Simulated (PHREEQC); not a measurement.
Part of a PHREEQC output (ion-association model, phreeqc.dat) (species under 1e-09 mol/kgw left out):

```
Initial solution 1.

-----------------------------Solution composition------------------------------

	Elements           Molality       Moles

	F                 1.500e-04   1.500e-04
	K                 1.200e-02   1.200e-02
	N(-3)             4.005e-02   4.005e-02
	P                 4.000e-03   4.000e-03
	Si                2.500e-05   2.500e-05

----------------------------Description of solution----------------------------

                                       pH  =  11.455      Charge balance
                                       pe  =   4.000
    Specific Conductance (µS/cm,  25°C)  = 1826
                        Density (g/cm³)  =   0.99756
                               Volume (L)  =   1.00404
                        Activity of water  =   0.999
                 Ionic strength (mol/kgw)  =   1.781e-02
                       Mass of water (kg)  =   1.000e+00
                 Total alkalinity (eq/kg)  =   4.790e-02
                       Temperature (°C)  =  25.00
                  Electrical balance (eq)  =   1.086e-15
 Percent error, 100*(Cat-|An|)/(Cat+|An|)  =   0.00
                               Iterations  =  10
                                  Total H  = 1.111394e+02
                                  Total O  = 5.552562e+01

----------------------------Distribution of species----------------------------

                                               Log       Log       Log    mole V
   Species          Molality    Activity  Molality  Activity     Gamma  cm³/mol

   OH-             3.303e-03   2.884e-03    -2.481    -2.540    -0.059     -3.99
   H2O             5.551e+01   9.990e-01     1.744    -0.000     0.000     18.07
F             1.500e-04
   F-              1.500e-04   1.309e-04    -3.824    -3.883    -0.059     -1.22
K             1.200e-02
   K+              1.196e-02   1.044e-02    -1.922    -1.981    -0.059      9.10
   KHPO4-          4.357e-05   3.838e-05    -4.361    -4.416    -0.055     38.23
N(-3)         4.005e-02
   NH3             3.977e-02   3.993e-02    -1.400    -1.399     0.002     24.42
   NH4+            2.830e-04   2.457e-04    -3.548    -3.610    -0.061     18.05
P             4.000e-03
   HPO4-2          3.152e-03   1.885e-03    -2.501    -2.725    -0.223      7.09
   PO4-3           8.045e-04   2.423e-04    -3.094    -3.616    -0.521    -22.39
   KHPO4-          4.357e-05   3.838e-05    -4.361    -4.416    -0.055     38.23
   H2PO4-          1.208e-07   1.064e-07    -6.918    -6.973    -0.055     33.32
Si            2.500e-05
   H3SiO4-         2.383e-05   2.086e-05    -4.623    -4.681    -0.058     28.07
   H2SiO4-2        6.718e-07   4.047e-07    -6.173    -6.393    -0.220     (0)
   H4SiO4          4.940e-07   4.960e-07    -6.306    -6.304     0.002     52.08

------------------------------Saturation indices-------------------------------

  Phase               SI** log IAP   log K(298 K,   1 atm)

  Chalcedony       -2.75     -6.30   -3.55  SiO2
  H2(g)           -30.96    -34.06   -3.10  H2
  H2O(g)           -1.50     -0.00    1.50  H2O
  NH3(g)           -3.19     -1.40    1.80  NH3
  O2(g)           -21.37    -24.26   -2.89  O2
  Quartz           -2.32     -6.30   -3.98  SiO2
  SiO2(a)          -3.59     -6.30   -2.71  SiO2

**For a gas, SI = log10(fugacity). Fugacity = pressure * phi / 1 atm.
  For ideal gases, phi = 1.
```

Question: What share of the Si does its main species hold, and what mean charge does dissolved Si carry?

Answer: H3SiO4- holds 95 % of the Si; over all its species the charge per Si is -1.01.

No solid was allowed to form. SiF6-2 is the database's only silicon fluoride. Rows of some solids may be left out of the saturation table. The pe isn't typed and stays at its default of 4, so the indices of metals, sulfur and redox gases mean little.
